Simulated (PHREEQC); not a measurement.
Part of a PHREEQC output (ion-association model, phreeqc.dat) (species under 1e-09 mol/kgw left out):

```
Initial solution 1.

-----------------------------Solution composition------------------------------

	Elements           Molality       Moles

	Cl                3.000e-02   3.000e-02
	Mn(2)             6.300e-04   6.300e-04
	S(6)              1.170e-03   1.170e-03
	Zn                5.400e-04   5.400e-04

----------------------------Description of solution----------------------------

                                       pH  =   1.593      Charge balance
                                       pe  =   4.000
    Specific Conductance (µS/cm,  25°C)  = 11320
                        Density (g/cm³)  =   0.99776
                               Volume (L)  =   1.00352
                        Activity of water  =   0.999
                 Ionic strength (mol/kgw)  =   3.308e-02
                       Mass of water (kg)  =   1.000e+00
                 Total alkalinity (eq/kg)  =  -3.000e-02
                       Temperature (°C)  =  25.00
                  Electrical balance (eq)  =  -5.855e-16
 Percent error, 100*(Cat-|An|)/(Cat+|An|)  =  -0.00
                               Iterations  =   9
                                  Total H  = 1.110424e+02
                                  Total O  = 5.551090e+01

----------------------------Distribution of species----------------------------

                                               Log       Log       Log    mole V
   Species          Molality    Activity  Molality  Activity     Gamma  cm³/mol

   H+              2.931e-02   2.551e-02    -1.533    -1.593    -0.060      0.00
   H2O             5.551e+01   9.990e-01     1.744    -0.000     0.000     18.07
Cl            3.000e-02
   Cl-             2.994e-02   2.515e-02    -1.524    -1.599    -0.076     18.21
   MnCl+           3.732e-05   3.166e-05    -4.428    -4.499    -0.071     -2.99
   ZnCl+           2.101e-05   1.768e-05    -4.678    -4.752    -0.075    -13.91
   ZnCl2           4.622e-07   4.657e-07    -6.335    -6.332     0.003    102.03
   MnCl2           3.450e-07   3.476e-07    -6.462    -6.459     0.003     85.89
   ZnCl3-          1.562e-08   1.314e-08    -7.806    -7.881    -0.075     16.87
   MnCl3-          2.839e-09   2.408e-09    -8.547    -8.618    -0.071     43.57
Mn(2)         6.300e-04
   Mn+2            5.795e-04   3.090e-04    -3.237    -3.510    -0.273    -19.04
   MnCl+           3.732e-05   3.166e-05    -4.428    -4.499    -0.071     -2.99
   MnSO4           1.279e-05   1.289e-05    -4.893    -4.890     0.003     22.54
   MnCl2           3.450e-07   3.476e-07    -6.462    -6.459     0.003     85.89
   MnCl3-          2.839e-09   2.408e-09    -8.547    -8.618    -0.071     43.57
S(6)          1.170e-03
   HSO4-           6.887e-04   5.816e-04    -3.162    -3.235    -0.073     40.42
   SO4-2           4.541e-04   2.345e-04    -3.343    -3.630    -0.287     15.08
   ZnSO4           1.425e-05   1.436e-05    -4.846    -4.843     0.003     21.71
   MnSO4           1.279e-05   1.289e-05    -4.893    -4.890     0.003     22.54
   Zn(SO4)2-2      5.382e-08   2.737e-08    -7.269    -7.563    -0.294    -12.33
Zn            5.400e-04
   Zn+2            5.042e-04   2.612e-04    -3.297    -3.583    -0.286    -24.94
   ZnCl+           2.101e-05   1.768e-05    -4.678    -4.752    -0.075    -13.91
   ZnSO4           1.425e-05   1.436e-05    -4.846    -4.843     0.003     21.71
   ZnCl2           4.622e-07   4.657e-07    -6.335    -6.332     0.003    102.03
   Zn(SO4)2-2      5.382e-08   2.737e-08    -7.269    -7.563    -0.294    -12.33
   ZnCl3-          1.562e-08   1.314e-08    -7.806    -7.881    -0.075     16.87

------------------------------Saturation indices-------------------------------

  Phase               SI** log IAP   log K(298 K,   1 atm)

  H2(g)           -11.24    -14.34   -3.10  H2
  H2O(g)           -1.50     -0.00    1.50  H2O
  Hausmannite     -50.82     10.21   61.03  Mn3O4
  Manganite       -20.07      5.27   25.34  MnOOH
  O2(g)           -60.82    -63.71   -2.89  O2
  Pyrochroite     -15.52     -0.32   15.20  Mn(OH)2
  Pyrolusite      -30.52     10.86   41.38  MnO2:H2O
  Zn(OH)2(e)      -11.90     -0.40   11.50  Zn(OH)2

**For a gas, SI = log10(fugacity). Fugacity = pressure * phi / 1 atm.
  For ideal gases, phi = 1.
```

Problem. What share of the Mn does its main species hold, and what mean charge does dissolved Mn carry?

Solution. Mn+2 holds 92 % of the Mn; over all its species the charge per Mn is 1.90.

Precipitation was switched off in this run. Rows of some solids may be left out of the saturation table. The pe isn't typed and stays at its default of 4, so the indices of metals, sulfur and redox gases mean little.
